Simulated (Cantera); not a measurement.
Standard-state values (1 bar) from the NASA 1993 polynomials, evaluated with Cantera. Values are per mole of reaction as written; species without (g) are pure solids or liquids, kept so even where they would boil at 1 bar.

2 Ni + NiS2 → Ni3S2

```tsv
T (K)	ΔH° (kJ)	ΔS° (J/K)	ΔG° (kJ)	log10 K
2023	[?]	[?]	[?]	[?]
2048	[?]	[?]	[?]	[?]
2073	-71.7	45.0	-164.9	4.16
2098	-71.2	45.2	-166.0	4.13
2123	-70.6	45.5	-167.2	4.11
2148	[?]	[?]	[?]	[?]
2173	[?]	[?]	[?]	[?]
2198	-68.9	46.3	-170.6	4.05
```

Question: Fill in the missing entries.

Answer: 
- 2023, ΔH° (kJ): -72.9
- 2023, ΔS° (J/K): 44.4
- 2023, ΔG° (kJ): -162.7
- 2023, log10 K: 4.20
- 2048, ΔH° (kJ): -72.3
- 2048, ΔS° (J/K): 44.7
- 2048, ΔG° (kJ): -163.8
- 2048, log10 K: 4.18
- 2148, ΔH° (kJ): -70.0
- 2148, ΔS° (J/K): 45.8
- 2148, ΔG° (kJ): -168.3
- 2148, log10 K: 4.09
- 2173, ΔH° (kJ): -69.4
- 2173, ΔS° (J/K): 46.0
- 2173, ΔG° (kJ): -169.5
- 2173, log10 K: 4.07
